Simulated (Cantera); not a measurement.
Input (Python, Cantera) and output of one run.

```python
import numpy as np
import cantera as ct

gas_names = """
    N2 NO NO2 N
""".split()
cond_names = """
    Cr2O3(s) Cr2O3(L) CrN(s) Cr2N(s)
""".split()


# ... load() reads the species with a 1 bar reference pressure and builds the phases ...
species = {s.name: s for s in load("nasa_gas.yaml", gas_names) + load("nasa_condensed.yaml", cond_names)}
# Each term lists the table entries of one substance; the one whose range holds T is used.
reactions = {
    '2 Cr2O3 + 5 N2(g) = 6 NO(g) + 4 CrN':
        [(-2, ['Cr2O3(s)', 'Cr2O3(L)']), (-5, ['N2']), (6, ['NO']), (4, ['CrN(s)'])],
    '3 NO2(g) + 2 Cr2N = 2 Cr2O3 + 5 N(g)':
        [(-3, ['NO2']), (-2, ['Cr2N(s)']), (2, ['Cr2O3(s)', 'Cr2O3(L)']), (5, ['N'])],
}


def pick(names, T):
    return next(species[n] for n in names if species[n].thermo.min_temp <= T <= species[n].thermo.max_temp)


results = []
for label, terms in reactions.items():
    print(label)
    print("     T/K   dH/kJ  dS/(J/K)   dG/kJ   log10 K")
    for T in [300, 873, 1073, 1273, 1473, 1673]:
        used = [(nu, pick(names, T)) for nu, names in terms]
        dH = sum(nu * s.thermo.h(T) for nu, s in used) / 1e6
        dS = sum(nu * s.thermo.s(T) for nu, s in used) / 1e3
        dG = dH - T * dS / 1e3
        logK = -dG * 1e6 / (ct.gas_constant * T * np.log(10))
        results.append((label, T, dH, dS, dG, logK, [s.name for _, s in used]))
        print(f"{T:8g} {dH:8.1f} {dS:8.1f} {dG:8.1f} {logK:8.2f}")
```

Output:

```
2 Cr2O3 + 5 N2(g) = 6 NO(g) + 4 CrN
     T/K   dH/kJ  dS/(J/K)   dG/kJ   log10 K
     300   2348.6    295.7   2259.9  -393.48
     873   2347.9    294.7   2090.6  -125.09
    1073   2347.7    294.4   2031.7   -98.90
    1273   2347.5    294.3   1972.8   -80.95
    1473   2347.6    294.4   1914.0   -67.87
    1673   2347.9    294.6   1855.1   -57.92
3 NO2(g) + 2 Cr2N = 2 Cr2O3 + 5 N(g)
     T/K   dH/kJ  dS/(J/K)   dG/kJ   log10 K
     300    241.9     76.4    219.0   -38.12
     873    270.4    135.4    152.2    -9.11
    1073    274.3    139.5    124.7    -6.07
    1273    276.1    141.0     96.6    -3.96
    1473    275.7    140.7     68.4    -2.43
    1673    273.3    139.3     40.4    -1.26
```

Source: NASA polynomial tables (part measured, part estimated), evaluated in Cantera. Condensed species are held in their standard states even where they would react or evaporate.
